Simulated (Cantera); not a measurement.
A closed system holds: 1 mol Si₃N₄, a varied amount of O₂, at 9.80 mbar.

Equilibrium computed with Cantera from the NASA thermochemical tables; the gas is ideal and each condensed phase is pure. Candidate condensed phases: Si, SiO₂, Si₂N₂O, Si₃N₄; 16 gas species. Mutual solubility and eutectic melting of coexisting phases are not modelled. The tables hold silica as quartz up to 1696 K and as liquid above; real silica turns to tridymite and cristobalite and melts near 1996 K. Rates play no part.

Stable condensed phases, one row left out:

```
T in K \ n(O₂) in mol
         1.4 2.1 2.9 3.6 4.4 5.1 5.8 6.6 7.3 8.1
   1848    A   B   B   B   B   B   B   B   B   B
   1748    C   C   B   B   B   B   B   B   B   B
   1548    C   C   C   B   B   B   B   B   B   B
   1448    C   C   C   B   B   B   B   B   B   B
   1348    C   C   C   B   B   B   B   B   B   B
   1248    C   C   C   B   B   B   B   B   B   B
   1148    C   C   C   B   B   B   B   B   B   B
   1048    C   C   C   B   B   B   B   B   B   B
    948    C   C   C   B   B   B   B   B   B   B
```

A: Si₂N₂O; B: SiO₂; C: SiO₂ + Si₂N₂O.

Task: Give the row for 1648 K.

Result: 1.4: SiO₂ + Si₂N₂O; 2.1: SiO₂ + Si₂N₂O; 2.9: SiO₂ + Si₂N₂O; 3.6: SiO₂; 4.4: SiO₂; 5.1: SiO₂; 5.8: SiO₂; 6.6: SiO₂; 7.3: SiO₂; 8.1: SiO₂.
